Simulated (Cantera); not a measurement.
Charge: 1 mol c-C4F8, 0.15 mol H2, equilibrated at 2477 °C and 0.110 bar.

These are equilibrium values from Cantera (NASA tables, ideal gas, pure condensed phases), not measurements of a reactor. Candidate condensed phases: C, C6H6, C7H8, C8H18; 95 gas species. The feed counts by its element totals alone. The tables' values for C2F4 are old estimates; treat these amounts as uncertain. Gases not in the tables: C2F6 and larger saturated fluorocarbons. Equilibrium is a limit: real reactors are often held back by kinetics, nucleation or transport.

Base state: CF2 0.455, F 0.423, HF 0.0581, CF 0.0277, CF4 0.0240, CF3 0.0120, C3 0.000153, C2F2 0.000118 (mole fractions); condensed: C(graphite).

Problem. What changes in the equilibrium state with this change: H2 from 0.15 to 0.54 mol?

Solution. 
```tsv
species	before	after
F	0.423	0.383
CF2	0.455	0.372
HF	0.0581	0.194
CF4	0.0240	0.0161
CF3	0.0120	0.00887
CF	0.0277	0.0251
H	2.21e-5	8.14e-5
C2F4	1.33e-5	8.90e-6
C2F2	0.000118	9.64e-5
C(graphite), mol	1.32	1.65
```
